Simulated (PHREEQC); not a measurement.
2.8 mol of Quartz (SiO2) reacts with 1 kg of water at 60 °C by the database's rate law, with 4.1 m² per mol, salt factor 1. O2 is buffered at 0.21 atm. The system is closed to CO2. Precipitation was switched off in this run.

Computed with PHREEQC (ion-association model, phreeqc.dat).

Problem. Predict dissolved Si (mol/kgw), SI of Quartz at time (s) = 1500000, 3000000, 3750000, 4120000.

Solution. 
```tsv
time (s)	dissolved Si (mol/kgw)	SI of Quartz
1500000	1.54e-5	-1.29
3000000	3.01e-5	-1.00
3750000	3.71e-5	-0.91
4120000	4.06e-5	-0.87
```

Species that the database lacks are ignored. At this temperature some constants are extrapolated from 25 °C, and those without enthalpy data are left unchanged.
